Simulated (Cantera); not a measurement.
Mixture: C₂H₄ : O₂ : N₂ = 1 : 7.14 : 41.4 (molar parts), equivalence ratio 0.42, at 3450 Torr, adiabatic and at constant volume. Ignition delay is the time to a rise of 400 K.

Detailed kinetics in Cantera: GRI-Mech 3.0 (53 species, 325 reactions). GRI-Mech 3.0 was tuned for natural gas; its chemistry of ethylene as a main component is partial and can be far from experiment. Where the delays flatten at high temperature, the 400 K rule measures the pace of heat release, not the induction time.

Problem. Predict: delay at 1175 K; delay at 1325 K; delay at 1475 K; delay at 1625 K; delay at 1775 K; apparent activation energy between 1700 and 1850 K.

Solution. 
```json
{
 "delay at 1175 K": "1.53 ms",
 "delay at 1325 K": "58.7 µs",
 "delay at 1475 K": "17.9 µs",
 "delay at 1625 K": "9.24 µs",
 "delay at 1775 K": "5.84 µs",
 "apparent activation energy between 1700 and 1850 K": "64 kJ/mol"
}
```
